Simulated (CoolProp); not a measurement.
A single-stage vapour-compression cycle with the fluid: evaporating at 283.15 K (dew point), condensing at 347.15 K (bubble point), superheat 8 K, subcooling 2 K, compressor efficiency 0.7, no pressure losses. The same conditions are run with several fluids, on thermodynamics alone (safety and materials aside).

Computed with CoolProp (reference Helmholtz-energy equation of state of each fluid (1-butene: Lemmon 2005; R134a: Tillner-Roth 1994; R123: Younglove 1994; R22: Kamei 1995; neopentane: Lemmon 2006; R21: Platzer 1990)). The equations of Platzer and Polt are older, rougher fits.

```tsv
fluid	cooling COP	pressure ratio	discharge temperature (K)	refrigerating effect (kJ/kg)	volumetric capacity (kJ/m³)
1-butene	2.27	5.72	367.7	239	1080
R134a	1.97	5.58	372.4	104	2020
R123	2.39	8.29	368.1	118	387
R22	2.01	4.78	397.7	119	3270
neopentane	2.11	6.24	347.9	179	573
R21	2.50	7.02	410.2	177	823
```
